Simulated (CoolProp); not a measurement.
CHF3 (R23) at 385.21 K and 5.79 MPa is throttled through a valve to 2.56 MPa with no heat exchange. Each further row changes one setting.

Computed with CoolProp (reference Helmholtz-energy equation of state, Penoncello 2003).

```
case                       temperature change (K)  final density (kg/m³)
-------------------------  ----------------------  ---------------------
as stated                                   -20.8                   65.7
outlet pressure 0.768 MPa                   -34.4                    [?]
outlet pressure 3.33 MPa                      [?]                    [?]
```

**Question.** What belongs in the gaps?

**Answer.** 
- outlet pressure 0.768 MPa, final density (kg/m³): 19.1
- outlet pressure 3.33 MPa, temperature change (K): -15.4
- outlet pressure 3.33 MPa, final density (kg/m³): 86.4
